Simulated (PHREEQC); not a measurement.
Part of a PHREEQC output (ion-association model, phreeqc.dat) (species under 1e-09 mol/kgw left out):

```
Initial solution 1.

-----------------------------Solution composition------------------------------

	Elements           Molality       Moles

	Cl                2.850e-01   2.850e-01
	Na                4.600e-03   4.600e-03
	S(6)              2.300e-03   2.300e-03
	Zn                1.400e-01   1.400e-01

----------------------------Description of solution----------------------------

                                       pH  =   2.422      Charge balance
                                       pe  =   4.000
    Specific Conductance (µS/cm,  25°C)  = 22846
                        Density (g/cm³)  =   1.01456
                               Volume (L)  =   1.00496
                        Activity of water  =   0.993
                 Ionic strength (mol/kgw)  =   3.794e-01
                       Mass of water (kg)  =   1.000e+00
                 Total alkalinity (eq/kg)  =  -5.000e-03
                       Temperature (°C)  =  25.00
                  Electrical balance (eq)  =   1.084e-11
 Percent error, 100*(Cat-|An|)/(Cat+|An|)  =   0.00
                               Iterations  =   8
                                  Total H  = 1.110174e+02
                                  Total O  = 5.551542e+01

----------------------------Distribution of species----------------------------

                                               Log       Log       Log    mole V
   Species          Molality    Activity  Molality  Activity     Gamma  cm³/mol

   H+              4.894e-03   3.787e-03    -2.310    -2.422    -0.111      0.00
   H2O             5.551e+01   9.930e-01     1.744    -0.003     0.000     18.07
Cl            2.850e-01
   Cl-             2.588e-01   1.731e-01    -0.587    -0.762    -0.175     18.61
   ZnCl+           1.922e-02   1.289e-02    -1.716    -1.890    -0.174    -14.95
   ZnCl2           2.140e-03   2.336e-03    -2.670    -2.632     0.038    102.03
   ZnCl3-          6.766e-04   4.536e-04    -3.170    -3.343    -0.174     14.59
   ZnCl4-2         1.658e-04   3.936e-05    -3.780    -4.405    -0.625    148.59
   ZnOHCl          3.809e-08   4.157e-08    -7.419    -7.381     0.038     (0)
Na            4.600e-03
   Na+             4.595e-03   3.321e-03    -2.338    -2.479    -0.141     -0.73
   NaSO4-          4.958e-06   3.509e-06    -5.305    -5.455    -0.150     19.18
S(6)          2.300e-03
   ZnSO4           1.252e-03   1.367e-03    -2.902    -2.864     0.038     21.71
   SO4-2           9.199e-04   2.108e-04    -3.036    -3.676    -0.640     16.72
   HSO4-           1.062e-04   7.762e-05    -3.974    -4.110    -0.136     40.80
   Zn(SO4)2-2      8.223e-06   2.342e-06    -5.085    -5.630    -0.545     -8.12
   NaSO4-          4.958e-06   3.509e-06    -5.305    -5.455    -0.150     19.18
Zn            1.400e-01
   Zn+2            1.165e-01   2.766e-02    -0.934    -1.558    -0.625    -24.29
   ZnCl+           1.922e-02   1.289e-02    -1.716    -1.890    -0.174    -14.95
   ZnCl2           2.140e-03   2.336e-03    -2.670    -2.632     0.038    102.03
   ZnSO4           1.252e-03   1.367e-03    -2.902    -2.864     0.038     21.71
   ZnCl3-          6.766e-04   4.536e-04    -3.170    -3.343    -0.174     14.59
   ZnCl4-2         1.658e-04   3.936e-05    -3.780    -4.405    -0.625    148.59
   Zn(SO4)2-2      8.223e-06   2.342e-06    -5.085    -5.630    -0.545     -8.12
   ZnOHCl          3.809e-08   4.157e-08    -7.419    -7.381     0.038     (0)
   ZnOH+           1.089e-08   7.952e-09    -7.963    -8.100    -0.136     (0)

------------------------------Saturation indices-------------------------------

  Phase               SI** log IAP   log K(298 K,   1 atm)

  H2(g)           -12.89    -15.99   -3.10  H2
  H2O(g)           -1.51     -0.00    1.50  H2O
  Halite           -4.81     -3.24    1.57  NaCl
  O2(g)           -57.51    -60.40   -2.89  O2
  Zn(OH)2(e)       -8.22      3.28   11.50  Zn(OH)2

**For a gas, SI = log10(fugacity). Fugacity = pressure * phi / 1 atm.
  For ideal gases, phi = 1.
```

Question: What share of the Cl does its main species hold, and what mean charge does dissolved Cl carry?

Answer: Cl- holds 91 % of the Cl; over all its species the charge per Cl is -0.84.

Precipitation was switched off in this run. Complexes and solids missing from the database can't appear. Rows of some solids may be left out of the saturation table. The pe isn't typed and stays at its default of 4, so the indices of metals, sulfur and redox gases mean little. The printed conductance leaves out ions that have no diffusion coefficient in the database.
